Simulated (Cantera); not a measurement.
Feed: 1 mol HMDSO, 0.97 mol CO2, 0.36 mol H2, 1.8 mol N2O.

Cantera equilibrium calculation (NASA polynomials, part measured and part estimated; ideal gas, pure solids and liquids). Candidate condensed phases: C, C6H6, C7H8, C8H18, H2O, Si, SiC, SiO2, Si2N2O, Si3N4; 151 gas species. The feed counts by its element totals alone. Mutual solubility and eutectic melting of coexisting phases are not modelled. The tables hold silica as quartz up to 1696 K and as liquid above; real silica turns to tridymite and cristobalite and melts near 1996 K. Equilibrium is a limit: real reactors are often held back by kinetics, nucleation or transport.

Problem. What condenses at these points (T in K, P in Pa): (1400, 410); (950, 1200); (875, 45); (1250, 1200); (1250, 5); (725, 100000); (1400, 15); (1025, 33000)?

Solution. 
```json
[
 {"T (K)": "1400", "P in Pa": "410", "condensed phases": "C + Si2N2O", "Si condensed (%)": "99.9"},
 {"T (K)": "950", "P in Pa": "1200", "condensed phases": "C + SiO2", "Si condensed (%)": "100.0"},
 {"T (K)": "875", "P in Pa": "45", "condensed phases": "C + SiO2", "Si condensed (%)": "100.0"},
 {"T (K)": "1250", "P in Pa": "1200", "condensed phases": "C + SiO2 + Si2N2O", "Si condensed (%)": "100.0"},
 {"T (K)": "1250", "P in Pa": "5", "condensed phases": "C + SiC + Si2N2O", "Si condensed (%)": "99.9"},
 {"T (K)": "725", "P in Pa": "100000", "condensed phases": "C + SiO2", "Si condensed (%)": "100.0"},
 {"T (K)": "1400", "P in Pa": "15", "condensed phases": "C + SiC", "Si condensed (%)": "99.7"},
 {"T (K)": "1025", "P in Pa": "33000", "condensed phases": "C + SiO2", "Si condensed (%)": "100.0"}
]
```
